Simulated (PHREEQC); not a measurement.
Solution (20 °C): 8.7 mmol/kgw Pb(NO3)2 and 22 mmol/kgw Cu(NO3)2. Closed to the air; pH follows from the charge balance.

Equilibrium calculation in PHREEQC: ion-association model, wateq4f.dat.

**Question.** Give the saturation index SI = log(IAP/K) of Pb(OH)2 (Pb(OH)2), Cu2(OH)3NO3 (Cu2(OH)3NO3), Tenorite (CuO), Cu(OH)2 (Cu(OH)2), before anything precipitates. Which could form?

**Answer.** Pb(OH)2 -1.68; Cu2(OH)3NO3 -1.02; Tenorite -0.61; Cu(OH)2 -1.63. All of them are undersaturated. (pH 4.62.)

A positive SI says that a solid can form, not how fast.
